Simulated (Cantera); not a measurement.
Source: NASA polynomial tables (part measured, part estimated), evaluated in Cantera. Values are per mole of reaction as written; species without (g) are pure solids or liquids, kept so even where they would boil at 1 bar. TiO: taken at fixed stoichiometry.

Problem. Between 1325 and 2375 K, where is each reaction favourable under standard conditions?
- 2 TiO + 2 HCl(g) → Cl2(g) + 2 Ti + 2 OH(g)

Solution. 
- 2 TiO + 2 HCl(g) → Cl2(g) + 2 Ti + 2 OH(g): ΔG° is 1077 kJ at 1325 K and 891 kJ at 2375 K; it stays positive (K < 1). ΔH° is 1255 kJ and ΔS° 153 J/K at 2375 K.
